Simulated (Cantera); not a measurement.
Standard-state values (1 bar) from the NASA 1993 polynomials, evaluated with Cantera. Values are per mole of reaction as written; species without (g) are pure solids or liquids, kept so even where they would boil at 1 bar.

3 Li(g) + 2 O2(g) + NH3(g) → NO(g) + 3 LiOH, with ΔH° = -1795.5 kJ and ΔS° = -679.7 J/K at 300 K.

### Question
How far is the shortcut ΔG° ≈ ΔH°(300 K) − T·ΔS°(300 K) from the full temperature-dependent value at 548, 698, 848, 998, 1148, 1298, 1448, 1598, 1748, 1898, 2048 K?

### Answer
| T (K) | shortcut (kJ) | full (kJ) | difference (kJ) | difference in log10 K | condensed phases |
|---|---|---|---|---|---|
| 548 | -1423.0 | -1426.0 | 3.0 | -0.29 | LiOH(s) |
| 698 | -1321.0 | -1329.1 | 8.1 | -0.61 | LiOH(s) |
| 848 | -1219.1 | -1243.5 | 24.5 | -1.51 | LiOH(l) |
| 998 | -1117.1 | -1164.8 | 47.6 | -2.49 | LiOH(l) |
| 1148 | -1015.2 | -1088.4 | 73.2 | -3.33 | LiOH(l) |
| 1298 | -913.2 | -1014.0 | 100.8 | -4.06 | LiOH(l) |
| 1448 | -811.3 | -941.5 | 130.2 | -4.70 | LiOH(l) |
| 1598 | -709.3 | -870.4 | 161.1 | -5.26 | LiOH(l) |
| 1748 | -607.4 | -800.6 | 193.3 | -5.77 | LiOH(l) |
| 1898 | -505.4 | -732.0 | 226.6 | -6.24 | LiOH(l) |
| 2048 | -403.4 | -664.5 | 261.1 | -6.66 | LiOH(l) |
The shortcut ignores heat capacities and the phase changes listed.
